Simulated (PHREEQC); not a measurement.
PHREEQC input (ion-association model, phreeqc.dat):

```
SOLUTION 1
  temp 25
  units mmol/kgw
  pH 7 charge
  P 13
  K 13
  N(5) 0.046
END
```

Output:

```
Initial solution 1.

-----------------------------Solution composition------------------------------

	Elements           Molality       Moles

	K                 1.300e-02   1.300e-02
	N(5)              4.600e-05   4.600e-05
	P                 1.300e-02   1.300e-02

----------------------------Description of solution----------------------------

                                       pH  =   4.522      Charge balance
                                       pe  =   4.000
    Specific Conductance (µS/cm,  25°C)  = 1279
                        Density (g/cm³)  =   0.99826
                               Volume (L)  =   1.00352
                        Activity of water  =   1.000
                 Ionic strength (mol/kgw)  =   1.307e-02
                       Mass of water (kg)  =   1.000e+00
                 Total alkalinity (eq/kg)  =  -4.600e-05
                       Temperature (°C)  =  25.00
                  Electrical balance (eq)  =  -3.544e-13
 Percent error, 100*(Cat-|An|)/(Cat+|An|)  =  -0.00
                               Iterations  =   9
                                  Total H  = 1.110385e+02
                                  Total O  = 5.555835e+01

----------------------------Distribution of species----------------------------

                                               Log       Log       Log    mole V
   Species          Molality    Activity  Molality  Activity     Gamma  cm³/mol

   H+              3.321e-05   3.004e-05    -4.479    -4.522    -0.044      0.00
   OH-             3.793e-10   3.368e-10    -9.421    -9.473    -0.052     -4.02
   H2O             5.551e+01   9.996e-01     1.744    -0.000     0.000     18.07
H(0)          1.273e-20
   H2              6.367e-21   6.387e-21   -20.196   -20.195     0.001     28.61
K             1.300e-02
   K+              1.300e-02   1.155e-02    -1.886    -1.937    -0.051      9.08
   KHPO4-          6.010e-07   5.376e-07    -6.221    -6.270    -0.048     38.20
N(5)          4.600e-05
   NO3-            4.600e-05   4.077e-05    -4.337    -4.390    -0.052     29.57
O(0)          0.000e+00
   O2              0.000e+00   0.000e+00   -51.992   -51.991     0.001     30.40
P             1.300e-02
   H2PO4-          1.291e-02   1.155e-02    -1.889    -1.938    -0.048     33.30
   H3PO4           5.091e-05   5.106e-05    -4.293    -4.292     0.001     47.41
   HPO4-2          3.752e-05   2.387e-05    -4.426    -4.622    -0.196      7.02
   KHPO4-          6.010e-07   5.376e-07    -6.221    -6.270    -0.048     38.20
   PO4-3           1.024e-12   3.583e-13   -11.990   -12.446    -0.456    -22.55

------------------------------Saturation indices-------------------------------

  Phase               SI** log IAP   log K(298 K,   1 atm)

  H2(g)           -17.09    -20.19   -3.10  H2
  H2O(g)           -1.50     -0.00    1.50  H2O
  O2(g)           -49.10    -51.99   -2.89  O2

**For a gas, SI = log10(fugacity). Fugacity = pressure * phi / 1 atm.
  For ideal gases, phi = 1.
```

This is a speciation only: nothing precipitates in the calculation. Complexes and solids missing from the database can't appear. Rows of some solids may be left out of the saturation table. The pe isn't typed and stays at its default of 4, so the indices of metals, sulfur and redox gases mean little.
